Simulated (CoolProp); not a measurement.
A single-stage vapour-compression cycle with the fluid: evaporating at 281.15 K (dew point), condensing at 333.15 K (bubble point), superheat 2 K, subcooling 0 K, compressor efficiency 0.9, no pressure losses. The same conditions are run with several fluids, on thermodynamics alone (safety and materials aside).

Model: reference Helmholtz-energy equation of state of each fluid (R1336mzz(E): Akasaka 2023; R1336mzz(Z): McLinden 2020; R407C: Lemmon 2003; diethyl ether: Thol 2014; isobutene: Lemmon 2005; cyclopentane: Gedanitz 2015), in CoolProp. Blends and air are pseudo-pure fits.

Question: Rank R1336mzz(E), R1336mzz(Z), R407C, diethyl ether, isobutene, cyclopentane by cooling COP, highest first.

Answer: cyclopentane (4.17), diethyl ether (3.86), isobutene (3.76), R1336mzz(Z) (3.71), R1336mzz(E) (3.44), R407C (2.90)

| fluid | pressure ratio | discharge temperature (K) | refrigerating effect (kJ/kg) | volumetric capacity (kJ/m³) |
|---|---|---|---|---|
| R1336mzz(E) | 5.60 | 333.1 | 89.5 | 667 |
| R1336mzz(Z) | 6.80 | 333.2 | 113 | 291 |
| R407C | 4.58 | 357.2 | 120 | 3050 |
| diethyl ether | 6.51 | 333.1 | 260 | 298 |
| isobutene | 4.44 | 335.9 | 253 | 1130 |
| cyclopentane | 6.89 | 347.2 | 324 | 202 |

The compression ends wet for: R1336mzz(E); R1336mzz(Z); diethyl ether.
